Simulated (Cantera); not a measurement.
A freely propagating, adiabatic, planar premixed flame of C₂H₆ : O₂ : N₂ = 1 : 2.33 : 8.77 (molar parts), equivalence ratio 1.5, unburnt at 623 K and 7.90 bar; mixture-averaged transport, grid criteria slope 0.08 and curve 0.16, no radiation.

Detailed kinetics in Cantera: GRI-Mech 3.0 (53 species, 325 reactions). Burning velocities carry a grid error of a few per cent, more on coarse grids.

Problem. Predict: laminar burning velocity; thermal thickness; peak x(CH₄).

Solution. 
| Quantity | Result |
|---|---|
| laminar burning velocity | 49.8 cm/s |
| thermal thickness | 0.0845 mm |
| peak x(CH₄) | 0.00790 |
